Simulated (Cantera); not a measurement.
What does this Cantera script print?

```python
import numpy as np
import cantera as ct

gas = ct.Solution("gri30.yaml")
gas.TPX = 1100, 180000, {'CH4': 1, 'O2': 4.55, 'N2': 17.1}
reactor = ct.IdealGasReactor(gas, energy="on", clone=False)
net = ct.ReactorNet([reactor])
net.rtol, net.atol = 1e-08, 1e-16
show = ['CH4', 'O2', 'CH2O', 'H2O2', 'C2H4']
times = np.geomspace(3e-06, 10, 12)

steps = ct.SolutionArray(gas, extra=["t"])
rows = []
print(f"{'t/s':>10s}{'T/K':>9s}{'P/Pa':>11s}" + "".join(f"{s:>11s}" for s in show))
for t in times:
    while net.time < t:
        t_next = net.step()
        steps.append(gas.state, t=t_next)
    rows.append([np.interp(t, steps.t, y) for y in (steps.T, steps.P, *steps(*show).X.T)])
    print(f"{t:10.3e}{rows[-1][0]:9.1f}{rows[-1][1]:11.4g}" + "".join(f"{x:11.3e}" for x in rows[-1][2:]))
rate = np.gradient(steps.T, steps.t)
print("integrator steps:", len(steps.t))
if steps.T.max() > steps.T[0] + 200:
    print(f"time of steepest temperature rise: {steps.t[rate.argmax()]:.4e} s")
gas.TPX = 1100, 180000, {'CH4': 1, 'O2': 4.55, 'N2': 17.1}
gas.equilibrate("UV")
print(f"equilibrium (UV): T = {gas.T:.1f} K  " + "  ".join(f"{s} {gas[s].X[0]:.3e}" for s in show))
```

Output:

```
       t/s      T/K       P/Pa        CH4         O2       CH2O       H2O2       C2H4
 3.000e-06   1100.0    1.8e+05  4.415e-02  2.009e-01  3.950e-13  7.865e-14  5.528e-20
 1.175e-05   1100.0    1.8e+05  4.415e-02  2.009e-01  6.167e-12  1.199e-12  6.808e-18
 4.604e-05   1100.0    1.8e+05  4.415e-02  2.009e-01  9.602e-11  1.812e-11  5.523e-16
 1.803e-04   1100.0    1.8e+05  4.415e-02  2.009e-01  1.513e-09  2.589e-10  3.742e-14
 7.064e-04   1100.0    1.8e+05  4.415e-02  2.009e-01  2.616e-08  3.086e-09  2.853e-12
 2.767e-03   1100.0    1.8e+05  4.415e-02  2.009e-01  6.488e-07  2.144e-08  4.303e-10
 1.084e-02   1100.2    1.8e+05  4.413e-02  2.009e-01  1.512e-05  5.752e-08  4.994e-08
 4.247e-02   1102.5  1.804e+05  4.383e-02  2.006e-01  1.671e-04  4.370e-07  2.187e-06
 1.664e-01   2253.3  3.693e+05  6.961e-21  1.078e-01  1.921e-13  2.132e-07  6.182e-32
 6.517e-01   2247.6  3.684e+05  6.343e-21  1.067e-01  1.809e-13  2.088e-07  5.240e-32
 2.553e+00   2247.6  3.684e+05  6.343e-21  1.067e-01  1.809e-13  2.088e-07  5.240e-32
 1.000e+01   2247.6  3.684e+05  6.343e-21  1.067e-01  1.809e-13  2.088e-07  5.240e-32
integrator steps: 2277
time of steepest temperature rise: 7.5095e-02 s
equilibrium (UV): T = 2247.6 K  CH4 9.854e-21  O2 1.067e-01  CH2O 1.809e-13  H2O2 2.088e-07  C2H4 6.824e-32
```

Cantera simulation using GRI-Mech 3.0 (53 species, 325 reactions); the numbers are that mechanism's predictions, not measurements.
